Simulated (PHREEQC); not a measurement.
PHREEQC input (ion-association model, wateq4f.dat):

```
SOLUTION 1
  temp 25
  units mol/kgw
  pH 7 charge
  F 0.11
  B 0.000312
  Na 0.001656
  Cl 0.0015
END
```

Output (species under 1e-08 mol/kgw left out):

```
Initial solution 1.

-----------------------------Solution composition------------------------------

	Elements           Molality       Moles

	B                 3.120e-04   3.120e-04
	Cl                1.500e-03   1.500e-03
	F                 1.100e-01   1.100e-01
	Na                1.656e-03   1.656e-03

----------------------------Description of solution----------------------------

                                       pH  =   2.100      Charge balance
                                       pe  =   4.000
                        Activity of water  =   0.998
                 Ionic strength (mol/kgw)  =   1.036e-02
                       Mass of water (kg)  =   1.000e+00
                 Total alkalinity (eq/kg)  =  -1.098e-01
                       Temperature (°C)  =  25.00
                  Electrical balance (eq)  =  -7.872e-18
 Percent error, 100*(Cat-|An|)/(Cat+|An|)  =  -0.00
                               Iterations  =  11
                                  Total H  = 1.111213e+02
                                  Total O  = 5.550622e+01

----------------------------Distribution of species----------------------------

                                               Log       Log       Log    mole V
   Species          Molality    Activity  Molality  Activity     Gamma  cm³/mol

   H+              8.709e-03   7.945e-03    -2.060    -2.100    -0.040      0.00
   H2O             5.551e+01   9.982e-01     1.744    -0.001     0.000     18.07
B             3.120e-04
   BF4-            3.104e-04   2.780e-04    -3.508    -3.556    -0.048     (0)
   BF3OH-          1.590e-06   1.424e-06    -5.799    -5.847    -0.048     (0)
   BF2(OH)2-       3.024e-08   2.709e-08    -7.519    -7.567    -0.048     (0)
Cl            1.500e-03
   Cl-             1.500e-03   1.348e-03    -2.824    -2.870    -0.046     (0)
F             1.100e-01
   HF              7.158e-02   7.175e-02    -1.145    -1.144     0.001     (0)
   H2F2            1.339e-02   1.342e-02    -1.873    -1.872     0.001     (0)
   F-              6.703e-03   6.022e-03    -2.174    -2.220    -0.046     (0)
   HF2-            1.845e-03   1.658e-03    -2.734    -2.780    -0.046     (0)
   BF4-            3.104e-04   2.780e-04    -3.508    -3.556    -0.048     (0)
   NaF             5.146e-06   5.158e-06    -5.289    -5.288     0.001     (0)
   BF3OH-          1.590e-06   1.424e-06    -5.799    -5.847    -0.048     (0)
   BF2(OH)2-       3.024e-08   2.709e-08    -7.519    -7.567    -0.048     (0)
Na            1.656e-03
   Na+             1.651e-03   1.488e-03    -2.782    -2.827    -0.045     (0)
   NaF             5.146e-06   5.158e-06    -5.289    -5.288     0.001     (0)

------------------------------Saturation indices-------------------------------

  Phase               SI** log IAP   log K(298 K,   1 atm)

  H2(g)           -12.20    -15.35   -3.15  H2
  H2O(g)           -1.51     -0.00    1.51  H2O
  Halite           -7.28     -5.70    1.58  NaCl
  O2(g)           -58.79    -61.68   -2.89  O2

**For a gas, SI = log10(fugacity). Fugacity = pressure * phi / 1 atm.
  For ideal gases, phi = 1.
```

Precipitation was switched off in this run. wateq4f.dat counts part of the HF as a dimer, H2F2, which phreeqc.dat doesn't know; its constant is uncertain. Real BF4- forms and hydrolyses slowly; the run takes it at equilibrium. Rows of some solids may be left out of the saturation table. The pe isn't typed and stays at its default of 4, so the indices of metals, sulfur and redox gases mean little.
